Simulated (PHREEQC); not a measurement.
Solution (75 °C): 77 mmol/kgw RbCl and 93 mmol/kgw NaAsO2. Closed to the air; pH follows from the charge balance.

Equilibrium calculation in PHREEQC: ion-association model, wateq4f.dat.

Precipitation was switched off in this run.

Q: Estimate the pH, ionic strength.

A: pH 9.91; ionic strength 0.170 mol/kgw.

Q: In which forms is As present?

A: H2AsO3- 98 %, H3AsO3 2.4 % of the As.

At this temperature some constants are extrapolated from 25 °C, and those without enthalpy data are left unchanged.
